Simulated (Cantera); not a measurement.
Cantera run:

```python
import numpy as np
import cantera as ct

gas_names = """
    C CH CH2 CH3 CH4 C2 C2H C2H2,acetylene C2H2,vinylidene C2H3,vinyl C2H4 C2H5 C2H6 C3 C3H3,propargyl
    C3H4,allene C3H4,propyne C3H4,cyclo- C3H5,allyl C3H6,propylene C3H6,cyclo- C3H7,n-propyl
    C3H7,i-propyl C3H8 C4 C4H2 C4H4,1,3-cyclo- C4H6,butadiene C4H6,2-butyne C4H6,cyclo- C4H8,1-butene
    C4H8,cis2-buten C4H8,tr2-butene C4H8,isobutene C4H8,cyclo- C4H9,n-butyl C4H9,i-butyl C4H9,s-butyl
    C4H9,t-butyl C4H10,isobutane C4H10,n-butane C5 C5H6,1,3cyclo- C5H8,cyclo- C5H10,1-pentene
    C5H10,cyclo- C5H11,pentyl C5H11,t-pentyl C5H12,n-pentane C5H12,i-pentane CH3C(CH3)2CH3 C6H2
    C6H5,phenyl C6H6 C6H10,cyclo- C6H12,1-hexene C6H12,cyclo- C6H13,n-hexyl C7H7,benzyl C7H8
    C7H14,1-heptene C7H15,n-heptyl C7H16,n-heptane C8H8,styrene C8H10,ethylbenz C8H16,1-octene
    C8H17,n-octyl C8H18,isooctane C8H18,n-octane C9H19,n-nonyl C10H8,naphthale C10H21,n-decyl
    C12H9,o-bipheny C12H10,bipheny H H2 Si SiC SiC2 SiC4H12 SiH SiH2 SiH3 SiH4 Si2 Si2C Si3
""".split()
cond_names = """
    C(gr) C6H6(L) C7H8(L) C8H18(L),n-octa Si(cr) Si(L) SiC(b)
""".split()


def load(file, names, dense=False):
    # The tables refer to 1 bar. Condensed volumes are neglected.
    table = {s.name: s for s in ct.Species.list_from_file(file)}
    out = []
    for n in names:
        d = dict(table[n].input_data)
        d["thermo"] = dict(d["thermo"], **{"reference-pressure": 1e5})
        if dense:
            d["equation-of-state"] = {"model": "constant-volume", "density": "1e6 g/cm^3"}
        out.append(ct.Species.from_dict(d))
    return out


gas = ct.Solution(thermo="ideal-gas", species=load("nasa_gas.yaml", gas_names))
cond = {s.name: ct.Solution(thermo="fixed-stoichiometry", species=[s], name=s.name)
        for s in load("nasa_condensed.yaml", cond_names, dense=True)}
atoms = {
    'SiH4': {'Si': 1, 'H': 4},
    'C2H2': {'C': 2, 'H': 2},
    'H2': {'H': 2},
}
top_T = {'C(gr)': 4500, 'SiC(b)': 3050}  # K; cautious upper limits of use, not melting points


def equilibrate(T, P, feed):
    n = {}
    for name, mol in feed.items():
        for a, k in atoms[name].items():
            n[a] = n.get(a, 0.0) + k * mol
    gas.TPX = T, P, n
    mass = sum(n.values()) * gas.mean_molecular_weight
    gas.equilibrate("TP")
    valid = [c for c in cond.values() if c.min_temp <= T <= top_T.get(c.name, c.max_temp)]
    mix = ct.Mixture([(gas, mass / gas.mean_molecular_weight)] + [(c, 0.0) for c in valid])
    mix.T, mix.P = T, P
    mix.equilibrate("TP", solver="vcs", rtol=1e-11, max_steps=5000)
    return mix


results = []
feed = {'SiH4': 1, 'C2H2': 0.018, 'H2': 16}  # mol
for P in [100, 270, 720, 1900, 5200, 14000, 37000, 100000]:
    for T in [1700, 1800, 1900, 2000, 2100, 2200, 2300, 2400, 2500]:
        mix = equilibrate(T, P, feed)
        results.append((T, P, feed, dict(zip(mix.species_names, mix.species_moles))))

for T, P, feed, n in results:
    print(f"{T:7g} {P:10.4g}  " + (" + ".join(c for c in cond_names if n.get(c, 0) > 1e-12) or "gas only"))
```

Output:

```
   1700        100  Si(L) + SiC(b)
   1800        100  Si(L) + SiC(b)
   1900        100  Si(L) + SiC(b)
   2000        100  Si(L) + SiC(b)
   2100        100  gas only
   2200        100  gas only
   2300        100  gas only
   2400        100  gas only
   2500        100  gas only
   1700        270  Si(L) + SiC(b)
   1800        270  Si(L) + SiC(b)
   1900        270  Si(L) + SiC(b)
   2000        270  Si(L) + SiC(b)
   2100        270  gas only
   2200        270  gas only
   2300        270  gas only
   2400        270  gas only
   2500        270  gas only
   1700        720  Si(L) + SiC(b)
   1800        720  Si(L) + SiC(b)
   1900        720  Si(L) + SiC(b)
   2000        720  Si(L) + SiC(b)
   2100        720  Si(L) + SiC(b)
   2200        720  gas only
   2300        720  gas only
   2400        720  gas only
   2500        720  gas only
   1700       1900  Si(L) + SiC(b)
   1800       1900  Si(L) + SiC(b)
   1900       1900  Si(L) + SiC(b)
   2000       1900  Si(L) + SiC(b)
   2100       1900  Si(L) + SiC(b)
   2200       1900  Si(L) + SiC(b)
   2300       1900  gas only
   2400       1900  gas only
   2500       1900  gas only
   1700       5200  Si(L) + SiC(b)
   1800       5200  Si(L) + SiC(b)
   1900       5200  Si(L) + SiC(b)
   2000       5200  Si(L) + SiC(b)
   2100       5200  Si(L) + SiC(b)
   2200       5200  Si(L) + SiC(b)
   2300       5200  Si(L) + SiC(b)
   2400       5200  gas only
   2500       5200  gas only
   1700    1.4e+04  Si(L) + SiC(b)
   1800    1.4e+04  Si(L) + SiC(b)
   1900    1.4e+04  Si(L) + SiC(b)
   2000    1.4e+04  Si(L) + SiC(b)
   2100    1.4e+04  Si(L) + SiC(b)
   2200    1.4e+04  Si(L) + SiC(b)
   2300    1.4e+04  Si(L) + SiC(b)
   2400    1.4e+04  Si(L)
   2500    1.4e+04  Si(L)
   1700    3.7e+04  Si(L) + SiC(b)
   1800    3.7e+04  Si(L) + SiC(b)
   1900    3.7e+04  Si(L) + SiC(b)
   2000    3.7e+04  Si(L) + SiC(b)
   2100    3.7e+04  Si(L) + SiC(b)
   2200    3.7e+04  Si(L) + SiC(b)
   2300    3.7e+04  Si(L) + SiC(b)
   2400    3.7e+04  Si(L) + SiC(b)
   2500    3.7e+04  Si(L)
   1700      1e+05  Si(L) + SiC(b)
   1800      1e+05  Si(L) + SiC(b)
   1900      1e+05  Si(L) + SiC(b)
   2000      1e+05  Si(L) + SiC(b)
   2100      1e+05  Si(L) + SiC(b)
   2200      1e+05  Si(L) + SiC(b)
   2300      1e+05  Si(L) + SiC(b)
   2400      1e+05  Si(L) + SiC(b)
   2500      1e+05  Si(L)
```

These are equilibrium values from Cantera (NASA tables, ideal gas, pure condensed phases), not measurements of a reactor. Mutual solubility and eutectic melting of coexisting phases are not modelled.
